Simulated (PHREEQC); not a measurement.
## Copper plating or etch bath

Dissolve 0.0015 mol/kgw Cu(NO3)2, 0.00022 mol/kgw HNO3 and 0.22 mol/kgw Na2SO4 at 30 °C. Closed to the air; pH follows from the charge balance.

Model: ion-association model, wateq4f.dat, run in PHREEQC.

Each row changes one thing in this solution. No solid was allowed to form.

```json
[
 {"case": "as made", "pH": "4.46", "ionic strength (mol/kgw)": "0.537", "Na+ (mol/kgw)": "0.378", "SO4-2 (mol/kgw)": "0.157", "NaSO4- (mol/kgw)": "0.0622", "HSO4- (mol/kgw)": "0.000175", "SI of Mirabilite (Na2SO4:10H2O)": "-1.82"},
 {"case": "HNO3 from 0.00022 to 0.00044 mol/kgw", "pH": "4.16", "ionic strength (mol/kgw)": "0.536", "Na+ (mol/kgw)": "0.378", "SO4-2 (mol/kgw)": "0.157", "NaSO4- (mol/kgw)": "0.0621", "HSO4- (mol/kgw)": "0.000350", "SI of Mirabilite (Na2SO4:10H2O)": "-1.82"},
 {"case": "temperature from 30 to 45 °C", "pH": "4.58", "ionic strength (mol/kgw)": "0.532", "Na+ (mol/kgw)": "0.376", "SO4-2 (mol/kgw)": "0.155", "NaSO4- (mol/kgw)": "0.0642", "HSO4- (mol/kgw)": "0.000185", "SI of Mirabilite (Na2SO4:10H2O)": "-2.50"},
 {"case": "Na2SO4 from 0.22 to 0.044 mol/kgw", "pH": "4.15", "ionic strength (mol/kgw)": "0.122", "Na+ (mol/kgw)": "0.0825", "SO4-2 (mol/kgw)": "0.0376", "NaSO4- (mol/kgw)": "0.00550", "HSO4- (mol/kgw)": "0.000132", "SI of Mirabilite (Na2SO4:10H2O)": "-3.41"},
 {"case": "HNO3 left out", "pH": "5.84", "ionic strength (mol/kgw)": "0.537", "Na+ (mol/kgw)": "0.378", "SO4-2 (mol/kgw)": "0.157", "NaSO4- (mol/kgw)": "0.0622", "HSO4- (mol/kgw)": "7.43e-6", "SI of Mirabilite (Na2SO4:10H2O)": "-1.82"},
 {"case": "0.051 mol/kgw H3PO4 added", "pH": "2.24", "ionic strength (mol/kgw)": "0.532", "Na+ (mol/kgw)": "0.384", "SO4-2 (mol/kgw)": "0.138", "NaSO4- (mol/kgw)": "0.0557", "HSO4- (mol/kgw)": "0.0257", "SI of Mirabilite (Na2SO4:10H2O)": "-1.86"},
 {"case": "diluted 100-fold with water", "pH": "5.73", "ionic strength (mol/kgw)": "0.00657", "Na+ (mol/kgw)": "0.00436", "SO4-2 (mol/kgw)": "0.00216", "NaSO4- (mol/kgw)": "3.47e-5", "HSO4- (mol/kgw)": "3.42e-7", "SI of Mirabilite (Na2SO4:10H2O)": "-6.72"},
 {"case": "Cu(NO3)2 replaced by Sr(NO3)2 at the same molality", "pH": "4.46", "ionic strength (mol/kgw)": "0.536", "Na+ (mol/kgw)": "0.378", "SO4-2 (mol/kgw)": "0.157", "NaSO4- (mol/kgw)": "0.0621", "HSO4- (mol/kgw)": "0.000175", "SI of Mirabilite (Na2SO4:10H2O)": "-1.82"}
]
```

Some of these states are supersaturated (in Brochantite, Antlerite, Celestite, for instance). H3PO4, which wateq4f.dat lacks, is added to it with the constant of phreeqc.dat. At this temperature some constants are extrapolated from 25 °C, and those without enthalpy data are left unchanged. The database has no phosphate complexes of Cu.
